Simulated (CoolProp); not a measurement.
Properties of CF3OCH3 (HFE-143m) along the isobar 0.101 MPa (Tc = 377.9 K, pc = 3.645 MPa, ω = 0.289).

Computed with CoolProp (reference Helmholtz-energy equation of state, Akasaka 2012).

```tsv
T (K)	phase	cp (kJ/(kg K))	expansivity (1/kK)
296.7	gas	0.9339	3.697
306.9	gas	0.9492	3.533
317.2	gas	0.9651	3.384
327.4	gas	0.9810	3.252
337.6	gas	0.9970	3.132
347.8	gas	1.013	3.022
358.1	gas	1.029	2.921
368.3	gas	1.045	2.828
378.5	gas	1.061	2.741
388.7	gas	1.077	2.661
398.9	gas	1.093	2.585
409.2	gas	1.108	2.514
419.4	gas	1.123	2.447
```
